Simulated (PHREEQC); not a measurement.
Part of a PHREEQC output (ion-association model, phreeqc.dat) (species under 1e-09 mol/kgw left out):

```
Initial solution 1.

-----------------------------Solution composition------------------------------

	Elements           Molality       Moles

	Cd                2.300e-04   2.300e-04
	F                 2.800e-01   2.800e-01
	N(5)              4.600e-04   4.600e-04
	Na                1.400e-01   1.400e-01

----------------------------Description of solution----------------------------

                                       pH  =   3.021      Charge balance
                                       pe  =   4.000
    Specific Conductance (µS/cm,  25°C)  = 10302
                        Density (g/cm³)  =   1.00383
                               Volume (L)  =   1.00488
                        Activity of water  =   0.994
                 Ionic strength (mol/kgw)  =   1.375e-01
                       Mass of water (kg)  =   1.000e+00
                 Total alkalinity (eq/kg)  =  -1.400e-01
                       Temperature (°C)  =  25.00
                  Electrical balance (eq)  =  -3.966e-11
 Percent error, 100*(Cat-|An|)/(Cat+|An|)  =  -0.00
                               Iterations  =   7
                                  Total H  = 1.111524e+02
                                  Total O  = 5.550760e+01

----------------------------Distribution of species----------------------------

                                               Log       Log       Log    mole V
   Species          Molality    Activity  Molality  Activity     Gamma  cm³/mol

   H+              1.172e-03   9.525e-04    -2.931    -3.021    -0.090      0.00
   H2O             5.551e+01   9.935e-01     1.744    -0.003     0.000     18.07
Cd            2.300e-04
   Cd+2            1.571e-04   5.350e-05    -3.804    -4.272    -0.468    -18.00
   CdF+            6.420e-05   4.905e-05    -4.192    -4.309    -0.117     (0)
   CdF2            8.692e-06   8.971e-06    -5.061    -5.047     0.014     (0)
   CdNO3+          5.881e-08   4.493e-08    -7.231    -7.347    -0.117     17.83
F             2.800e-01
   HF              1.008e-01   1.040e-01    -0.997    -0.983     0.014     12.50
   F-              9.882e-02   7.282e-02    -1.005    -1.138    -0.133     -1.00
   HF2-            3.804e-02   2.906e-02    -1.420    -1.537    -0.117     22.38
   NaF             4.229e-03   4.365e-03    -2.374    -2.360     0.014      7.26
   CdF+            6.420e-05   4.905e-05    -4.192    -4.309    -0.117     (0)
   CdF2            8.692e-06   8.971e-06    -5.061    -5.047     0.014     (0)
N(5)          4.600e-04
   NO3-            4.599e-04   3.344e-04    -3.337    -3.476    -0.139     29.82
   CdNO3+          5.881e-08   4.493e-08    -7.231    -7.347    -0.117     17.83
Na            1.400e-01
   Na+             1.358e-01   1.042e-01    -0.867    -0.982    -0.115     -1.02
   NaF             4.229e-03   4.365e-03    -2.374    -2.360     0.014      7.26

------------------------------Saturation indices-------------------------------

  Phase               SI** log IAP   log K(298 K,   1 atm)

  Cd(OH)2         -11.89      1.76   13.65  Cd(OH)2
  H2(g)           -14.09    -17.19   -3.10  H2
  H2O(g)           -1.51     -0.00    1.50  H2O
  O2(g)           -55.11    -58.00   -2.89  O2

**For a gas, SI = log10(fugacity). Fugacity = pressure * phi / 1 atm.
  For ideal gases, phi = 1.
```

What share of the Na does its main species hold, and what mean charge does dissolved Na carry?

Na+ holds 97 % of the Na; over all its species the charge per Na is 0.97.

No solid was allowed to form. Rows of some solids may be left out of the saturation table. The pe isn't typed and stays at its default of 4, so the indices of metals, sulfur and redox gases mean little. The printed conductance leaves out ions that have no diffusion coefficient in the database.
